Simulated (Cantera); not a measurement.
An adiabatic, constant-pressure homogeneous reactor starts with CO : H₂ : CH₄ : O₂ : N₂ = 1 : 0.053 : 0.2 : 2.11 : 8.63 (molar parts), at 1375 K and 3.85 atm. Integrator tolerance rtol = 1e-08.

Computed with Cantera and GRI-Mech 3.0 (53 species, 325 reactions).

**Question.** What does this change do: constant volume in place of constant pressure?

**Answer.** 
```
quantity                                                              before                                      after
---------------------------------  -----------------------------------------  -----------------------------------------
time of steepest temperature rise                                   0.145 ms                                   0.140 ms
temperature at 3.00 s                                                 2332 K                                     2515 K
equilibrium temperature                                               2332 K                                     2515 K
x(CO) at 3.00 s                      0.00236 (gas-phase equilibrium 0.00236)    0.00493 (gas-phase equilibrium 0.00493)
x(H₂) at 3.00 s                    0.000153 (gas-phase equilibrium 0.000153)  0.000292 (gas-phase equilibrium 0.000292)
x(CH₄) at 3.00 s                       <1e-12 (gas-phase equilibrium <1e-12)      <1e-12 (gas-phase equilibrium <1e-12)
x(C₂H₄) at 3.00 s                      <1e-12 (gas-phase equilibrium <1e-12)      <1e-12 (gas-phase equilibrium <1e-12)
x(CH₂O) at 3.00 s                      <1e-12 (gas-phase equilibrium <1e-12)  3.94e-12 (gas-phase equilibrium 3.94e-12)
x(H₂O₂) at 3.00 s                    1.11e-7 (gas-phase equilibrium 1.11e-7)    2.16e-7 (gas-phase equilibrium 2.16e-7)
x(NO) at 3.00 s                        0.0111 (gas-phase equilibrium 0.0111)      0.0155 (gas-phase equilibrium 0.0155)
```

**Question.** What does this change do: initial temperature 1375 to 1500 K?

**Answer.** 
| quantity | before | after |
|---|---|---|
| time of steepest temperature rise | 0.145 ms | 66.5 µs |
| temperature at 3.00 s | 2332 K | 2423 K |
| equilibrium temperature | 2332 K | 2423 K |
| x(CO) at 3.00 s | 0.00236 (gas-phase equilibrium 0.00236) | 0.00398 (gas-phase equilibrium 0.00398) |
| x(H₂) at 3.00 s | 0.000153 (gas-phase equilibrium 0.000153) | 0.000246 (gas-phase equilibrium 0.000246) |
| x(CH₄) at 3.00 s | <1e-12 (gas-phase equilibrium <1e-12) | <1e-12 (gas-phase equilibrium <1e-12) |
| x(C₂H₄) at 3.00 s | <1e-12 (gas-phase equilibrium <1e-12) | <1e-12 (gas-phase equilibrium <1e-12) |
| x(CH₂O) at 3.00 s | <1e-12 (gas-phase equilibrium <1e-12) | 1.53e-12 (gas-phase equilibrium 1.53e-12) |
| x(H₂O₂) at 3.00 s | 1.11e-7 (gas-phase equilibrium 1.11e-7) | 1.35e-7 (gas-phase equilibrium 1.35e-7) |
| x(NO) at 3.00 s | 0.0111 (gas-phase equilibrium 0.0111) | 0.0132 (gas-phase equilibrium 0.0132) |
